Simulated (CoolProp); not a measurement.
A single-stage vapour-compression cycle with the fluid: evaporating at 323.15 K (dew point), condensing at 370.15 K (bubble point), superheat 10 K, subcooling 8 K, compressor efficiency 0.9, no pressure losses. The same conditions are run with several fluids, on thermodynamics alone (safety and materials aside).

The numbers come from the reference Helmholtz-energy equation of state of each fluid (tetrahydrofuran: Fiedler 2023; n-pentane: Thol 2019; trans-2-butene: Lemmon 2005; c-C4F8 (RC318): Platzer 1990; R1234ze(E): Thol 2016; 1,2-dichloroethane: Thol 2015) in CoolProp. The equations of Platzer and Polt are older, rougher fits.

Problem. Rank tetrahydrofuran, n-pentane, trans-2-butene, c-C4F8 (RC318), R1234ze(E), 1,2-dichloroethane by cooling COP, highest first.

Solution. 1,2-dichloroethane (5.71), tetrahydrofuran (5.66), n-pentane (5.28), trans-2-butene (5.14), R1234ze(E) (4.31), c-C4F8 (RC318) (4.05)

```
fluid               pressure ratio  discharge temperature (K)  refrigerating effect (kJ/kg)  volumetric capacity (kJ/m³)
------------------  --------------  -------------------------  ----------------------------  ---------------------------
tetrahydrofuran               4.29                      385.7                           366                          568
n-pentane                     3.48                      370.2                           265                         1160
trans-2-butene                2.95                      377.4                           270                         2950
c-C4F8 (RC318)                2.98                      370.2                          52.0                         2860
R1234ze(E)                    2.86                      380.8                          94.3                         4730
1,2-dichloroethane            4.88                      394.7                           298                          335
```

The compression ends wet for: n-pentane; c-C4F8 (RC318).
